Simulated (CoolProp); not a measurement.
100 sccm (0 °C, 1 atm) of nitrogen bubbles through liquid acetone at 300.9 K and leaves saturated at a total pressure of 0.15 MPa (ideal gas phase). Each further row changes one setting.

Values from CoolProp's reference Helmholtz-energy equation of state, Lemmon 2006. It is a short technical equation, of lower accuracy than the large ones.

```tsv
case	vapour pressure (kPa)	mole fraction of vapour	delivery (mg/min)	delivery (sccm)	change of delivery for a bath 1 K warmer (%)
as stated	34.6	(withheld)	(withheld)	29.9	5.6
bath temperature 305.9 K	42.5	(withheld)	(withheld)	(withheld)	(withheld)
total pressure 0.3 MPa	34.6	0.115	33.7	13.0	(withheld)
```

Complete the blanks.


- as stated, mole fraction of vapour: 0.230
- as stated, delivery (mg/min): 77.5
- bath temperature 305.9 K, mole fraction of vapour: 0.283
- bath temperature 305.9 K, delivery (mg/min): 102
- bath temperature 305.9 K, delivery (sccm): 39.5
- bath temperature 305.9 K, change of delivery for a bath 1 K warmer (%): 5.9
- total pressure 0.3 MPa, change of delivery for a bath 1 K warmer (%): 4.9
